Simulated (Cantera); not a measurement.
Source: NASA polynomial tables (part measured, part estimated), evaluated in Cantera. Values are per mole of reaction as written; species without (g) are pure solids or liquids, kept so even where they would boil at 1 bar.

BCl₃(g) + NH₄Cl = 2 Cl₂(g) + 4 H(g) + BN

```json
[
 {"T (K)": "300", "ΔH° (kJ)": "1338.6", "ΔS° (J/K)": "534.8", "ΔG° (kJ)": "1178.2", "log10 K": "-205.13"},
 {"T (K)": "475", "ΔH° (kJ)": "1336.9", "ΔS° (J/K)": "532.2", "ΔG° (kJ)": "1084.1", "log10 K": "-119.21"},
 {"T (K)": "500", "ΔH° (kJ)": "1337.5", "ΔS° (J/K)": "533.5", "ΔG° (kJ)": "1070.8", "log10 K": "-111.86"},
 {"T (K)": "525", "ΔH° (kJ)": "1338.1", "ΔS° (J/K)": "534.6", "ΔG° (kJ)": "1057.4", "log10 K": "-105.20"},
 {"T (K)": "550", "ΔH° (kJ)": "1338.6", "ΔS° (J/K)": "535.6", "ΔG° (kJ)": "1044.0", "log10 K": "-99.15"},
 {"T (K)": "575", "ΔH° (kJ)": "[?]", "ΔS° (J/K)": "[?]", "ΔG° (kJ)": "[?]", "log10 K": "[?]"},
 {"T (K)": "600", "ΔH° (kJ)": "1339.5", "ΔS° (J/K)": "537.1", "ΔG° (kJ)": "1017.2", "log10 K": "-88.56"},
 {"T (K)": "625", "ΔH° (kJ)": "[?]", "ΔS° (J/K)": "[?]", "ΔG° (kJ)": "[?]", "log10 K": "[?]"},
 {"T (K)": "650", "ΔH° (kJ)": "1340.1", "ΔS° (J/K)": "538.0", "ΔG° (kJ)": "990.3", "log10 K": "-79.58"},
 {"T (K)": "675", "ΔH° (kJ)": "[?]", "ΔS° (J/K)": "[?]", "ΔG° (kJ)": "[?]", "log10 K": "[?]"},
 {"T (K)": "700", "ΔH° (kJ)": "1340.5", "ΔS° (J/K)": "538.6", "ΔG° (kJ)": "963.4", "log10 K": "-71.89"}
]
```

Question: Complete the blanks.

Answer: 
- 575, ΔH° (kJ): 1339.1
- 575, ΔS° (J/K): 536.4
- 575, ΔG° (kJ): 1030.6
- 575, log10 K: -93.62
- 625, ΔH° (kJ): 1339.8
- 625, ΔS° (J/K): 537.6
- 625, ΔG° (kJ): 1003.8
- 625, log10 K: -83.89
- 675, ΔH° (kJ): 1340.3
- 675, ΔS° (J/K): 538.4
- 675, ΔG° (kJ): 976.9
- 675, log10 K: -75.59
